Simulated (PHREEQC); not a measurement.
Solution (60 °C): 0.0032 mol/kgw (CH3)4NF, 4.7e-05 mol/kgw CO2, 0.67 mol/kgw H2SO4 and 0.0073 mol/kgw H2SeO4. Closed to the air; pH follows from the charge balance.

Model: ion-association model, wateq4f.dat, run in PHREEQC.

Each row changes one thing in this solution. Precipitation was switched off in this run.

```
case                                     pH  ionic strength (mol/kgw)  HSO4- (mol/kgw)  SO4-2 (mol/kgw)  H2F2 (mol/kgw)  F- (mol/kgw)
-------------------------------------  ----  ------------------------  ---------------  ---------------  --------------  ------------
as made                                0.29                     0.721            0.648           0.0215         8.13e-6       4.24e-6
H2SeO4 from 0.0073 to 0.00365 mol/kgw  0.29                     0.717            0.648           0.0215         8.12e-6       4.25e-6
temperature from 60 to 15 °C           0.26                     0.784            0.618           0.0524         4.28e-5       8.98e-6
diluted 10-fold with water             1.20                    0.0852           0.0585          0.00854         7.00e-8       2.32e-6
temperature from 60 to 45 °C           0.28                     0.738            0.640           0.0298         1.46e-5       5.53e-6
CO2 from 4.7e-05 to 4.7e-06 mol/kgw    0.29                     0.721            0.648           0.0215         8.13e-6       4.24e-6
H2SeO4 left out                        0.29                     0.713            0.648           0.0216         8.11e-6       4.27e-6
0.17 mol/kgw H3PO4 added               0.29                     0.724            0.649           0.0214         8.13e-6       4.23e-6
```

The ionic strength passes 0.7 mol/kgw, the rough limit of the ion-association models, in as made; H2SeO4 from 0.0073 to 0.00365 mol/kgw; temperature from 60 to 15 °C; temperature from 60 to 45 °C; CO2 from 4.7e-05 to 4.7e-06 mol/kgw; H2SeO4 left out; 0.17 mol/kgw H3PO4 added. (CH3)4N+ isn't in the database: it is added as a free cation with an ion size of 4 Å. H3PO4, which wateq4f.dat lacks, is added to it with the constant of phreeqc.dat. Away from 25 °C the constants follow the database's enthalpies or fits; those with neither stay at their 25 °C values.
